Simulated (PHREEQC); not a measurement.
Make-up at 25 °C: 0.018 mol/kgw Al2(SO4)3, 0.00021 mol/kgw ZnCl2, 0.037 mol/kgw HCl and 0.12 mol/kgw NaCl. Closed to the air; pH follows from the charge balance.

The numbers come from PHREEQC with the ion-association model, phreeqc.dat.

Q: Give the saturation index SI = log(IAP/K) of Halite (NaCl), Gibbsite (Al(OH)3), before anything precipitates. Which could form?

A: Halite -3.59; Gibbsite -5.96. All of them are undersaturated. (pH 1.68.)
